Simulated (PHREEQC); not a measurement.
PHREEQC input (ion-association model, phreeqc.dat):

```
SOLUTION 1
  temp 25
  units mmol/kgw
  pH 7 charge
  N(5) 1
  S(6) 27
  K 54
  C(4) 12
END
```

Output (species under 1e-10 mol/kgw left out):

```
Initial solution 1.

-----------------------------Solution composition------------------------------

	Elements           Molality       Moles

	C(4)              1.200e-02   1.200e-02
	K                 5.400e-02   5.400e-02
	N(5)              1.000e-03   1.000e-03
	S(6)              2.700e-02   2.700e-02

----------------------------Description of solution----------------------------

                                       pH  =   3.365      Charge balance
                                       pe  =   4.000
    Specific Conductance (µS/cm,  25°C)  = 6182
                        Density (g/cm³)  =   1.00093
                               Volume (L)  =   1.00437
                        Activity of water  =   0.998
                 Ionic strength (mol/kgw)  =   7.441e-02
                       Mass of water (kg)  =   1.000e+00
                 Total alkalinity (eq/kg)  =  -1.000e-03
                       Total CO2 (mol/kg)  =   1.200e-02
                       Temperature (°C)  =  25.00
                  Electrical balance (eq)  =   6.939e-18
 Percent error, 100*(Cat-|An|)/(Cat+|An|)  =   0.00
                               Iterations  =   8
                                  Total H  = 1.110135e+02
                                  Total O  = 5.564123e+01

----------------------------Distribution of species----------------------------

                                               Log       Log       Log    mole V
   Species          Molality    Activity  Molality  Activity     Gamma  cm³/mol

   H+              5.155e-04   4.317e-04    -3.288    -3.365    -0.077      0.00
   H2O             5.551e+01   9.984e-01     1.744    -0.001     0.000     18.07
C(4)          1.200e-02
   CO2             1.198e-02   1.219e-02    -1.922    -1.914     0.007     34.43
   HCO3-           1.556e-05   1.254e-05    -4.808    -4.902    -0.094     25.08
   (CO2)2          2.679e-06   2.726e-06    -5.572    -5.565     0.007     68.87
K             5.400e-02
   K+              5.070e-02   3.983e-02    -1.295    -1.400    -0.105      9.21
   KSO4-           3.302e-03   2.661e-03    -2.481    -2.575    -0.094     34.33
N(5)          1.000e-03
   NO3-            1.000e-03   7.769e-04    -3.000    -3.110    -0.110     29.72
S(6)          2.700e-02
   SO4-2           2.320e-02   9.509e-03    -1.635    -2.022    -0.387     15.42
   KSO4-           3.302e-03   2.661e-03    -2.481    -2.575    -0.094     34.33
   HSO4-           5.001e-04   3.991e-04    -3.301    -3.399    -0.098     40.50

------------------------------Saturation indices-------------------------------

  Phase               SI** log IAP   log K(298 K,   1 atm)

  CO2(g)           -0.45     -1.91   -1.47  CO2
  H2(g)           -14.78    -17.88   -3.10  H2
  H2O(g)           -1.50     -0.00    1.50  H2O
  O2(g)           -53.73    -56.62   -2.89  O2

**For a gas, SI = log10(fugacity). Fugacity = pressure * phi / 1 atm.
  For ideal gases, phi = 1.
```

Precipitation was switched off in this run. Rows of some solids may be left out of the saturation table. The pe isn't typed and stays at its default of 4, so the indices of metals, sulfur and redox gases mean little.
